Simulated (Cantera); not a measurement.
Premixed flame

A freely propagating, adiabatic, planar premixed flame of C2H6 : O2 : N2 = 1 : 3.5 : 11.5 (molar parts), unburnt at 423 K and 2.30 bar; mixture-averaged transport, grid criteria slope 0.08 and curve 0.16, no radiation.

Cantera simulation using GRI-Mech 3.0 (53 species, 325 reactions); the numbers are that mechanism's predictions, not measurements. Burning velocities carry a grid error of a few per cent, more on coarse grids.

```json
[
 {"z (mm)": "-0.431", "T (K)": "423", "u (m/s)": "0.771", "x C2H6": "0.0624", "x O2": "0.219", "x CH3": "<1e-8", "x CH2": "<1e-8", "x HCN": "<1e-8", "x H2": "0.000946"},
 {"z (mm)": "-0.287", "T (K)": "425", "u (m/s)": "0.775", "x C2H6": "0.0623", "x O2": "0.218", "x CH3": "<1e-8", "x CH2": "<1e-8", "x HCN": "<1e-8", "x H2": "0.00252"},
 {"z (mm)": "-0.215", "T (K)": "431", "u (m/s)": "0.789", "x C2H6": "0.0621", "x O2": "0.217", "x CH3": "<1e-8", "x CH2": "<1e-8", "x HCN": "<1e-8", "x H2": "0.00466"},
 {"z (mm)": "-0.144", "T (K)": "486", "u (m/s)": "0.895", "x C2H6": "0.0608", "x O2": "0.212", "x CH3": "7.07e-8", "x CH2": "<1e-8", "x HCN": "5.53e-8", "x H2": "0.00917"},
 {"z (mm)": "-0.0718", "T (K)": "905", "u (m/s)": "1.71", "x C2H6": "0.0451", "x O2": "0.172", "x CH3": "0.000126", "x CH2": "3.69e-8", "x HCN": "8.11e-7", "x H2": "0.0169"},
 {"z (mm)": "-0.0359", "T (K)": "1372", "u (m/s)": "2.66", "x C2H6": "0.0203", "x O2": "0.124", "x CH3": "0.00180", "x CH2": "5.32e-6", "x HCN": "2.14e-6", "x H2": "0.0207"},
 {"z (mm)": "0", "T (K)": "1811", "u (m/s)": "3.57", "x C2H6": "0.00139", "x O2": "0.0717", "x CH3": "0.00225", "x CH2": "7.19e-5", "x HCN": "4.29e-6", "x H2": "0.0209"},
 {"z (mm)": "0.0359", "T (K)": "1997", "u (m/s)": "3.94", "x C2H6": "4.22e-6", "x O2": "0.0416", "x CH3": "0.000209", "x CH2": "2.58e-5", "x HCN": "3.88e-6", "x H2": "0.0160"},
 {"z (mm)": "0.0718", "T (K)": "2060", "u (m/s)": "4.05", "x C2H6": "<1e-8", "x O2": "0.0303", "x CH3": "9.49e-6", "x CH2": "1.54e-6", "x HCN": "1.61e-6", "x H2": "0.0133"},
 {"z (mm)": "0.144", "T (K)": "2133", "u (m/s)": "4.16", "x C2H6": "<1e-8", "x O2": "0.0237", "x CH3": "3.17e-8", "x CH2": "<1e-8", "x HCN": "2.00e-7", "x H2": "0.0125"},
 {"z (mm)": "0.287", "T (K)": "2221", "u (m/s)": "4.30", "x C2H6": "<1e-8", "x O2": "0.0196", "x CH3": "<1e-8", "x CH2": "<1e-8", "x HCN": "<1e-8", "x H2": "0.0113"},
 {"z (mm)": "0.574", "T (K)": "2311", "u (m/s)": "4.45", "x C2H6": "<1e-8", "x O2": "0.0159", "x CH3": "<1e-8", "x CH2": "<1e-8", "x HCN": "<1e-8", "x H2": "0.00927"},
 {"z (mm)": "1.15", "T (K)": "2383", "u (m/s)": "4.57", "x C2H6": "<1e-8", "x O2": "0.0127", "x CH3": "<1e-8", "x CH2": "<1e-8", "x HCN": "<1e-8", "x H2": "0.00737"}
]
```
x: mole fraction of selected species; z is measured from the peak of heat release.

```
Quantity                      Value
------------------------  ---------
laminar burning velocity  77.0 cm/s
thermal thickness          0.144 mm
peak x(CH3)                 0.00300
peak x(CH2)                 7.51e-5
peak x(HCN)                 4.69e-6
peak x(H2)                   0.0217
```
